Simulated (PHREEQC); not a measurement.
NaHS is added in steps, without added water, to 1 kg of water holding 0.012 mol/kgw HF, 0.00045 mol/kgw (NH4)2SiF6, 0.017 mol/kgw H3PO4 and 0.00067 mol/kgw HCl, at 25 °C. The system is closed to oxygen. CO2 from the air is kept out. The run lets SiO2(a), Halite precipitate or redissolve, and no other solid.

Base run: PHREEQC, ion-association model, wateq4f.dat. Each further column changes one thing. The table gives pH.

| NaHS added (mol) | base | HCl left out | temperature from 25 to 35 °C | diluted 10-fold with water | no solid may form |
|---|---|---|---|---|---|
| 0 | 2.06 | 2.08 | 2.08 | (withheld) | 2.06 |
| 0.002125 | 2.13 | 2.15 | 2.15 | (withheld) | 2.13 |
| 0.005313 | 2.24 | 2.26 | 2.26 | 6.60 | 2.24 |
| 0.007437 | 2.32 | 2.35 | 2.35 | (withheld) | 2.32 |
| 0.01063 | 2.46 | 2.49 | 2.49 | (withheld) | 2.46 |
| 0.01275 | 2.56 | 2.60 | 2.60 | 7.20 | 2.56 |
| 0.01594 | 2.74 | 2.78 | 2.78 | 7.32 | 2.74 |
| 0.01806 | 2.88 | 2.92 | 2.92 | 7.38 | 2.88 |
| 0.02125 | 3.11 | 3.17 | 3.17 | (withheld) | 3.11 |
| 0.02337 | 3.30 | 3.37 | 3.36 | 7.50 | 3.30 |
| 0.02656 | 3.70 | 3.82 | 3.76 | 7.56 | 3.70 |
| 0.02869 | 4.20 | 4.41 | 4.22 | (withheld) | 4.20 |
| 0.03188 | 5.05 | 5.30 | 4.99 | 7.64 | 5.05 |
| 0.034 | 5.62 | 5.73 | 5.53 | 7.67 | 5.62 |

Task: What belongs in the gaps?

Result: 
- 0, diluted 10-fold with water: 2.77
- 0.002125, diluted 10-fold with water: 3.41
- 0.007437, diluted 10-fold with water: 6.88
- 0.01063, diluted 10-fold with water: 7.10
- 0.02125, diluted 10-fold with water: 7.46
- 0.02869, diluted 10-fold with water: 7.59

The polysulfide entries of wateq4f.dat were taken out for this run. H3PO4, which wateq4f.dat lacks, is added to it with the constant of phreeqc.dat. SiF6-2 is the database's only silicon fluoride. Solids allowed in the column 'HCl left out': SiO2(a).
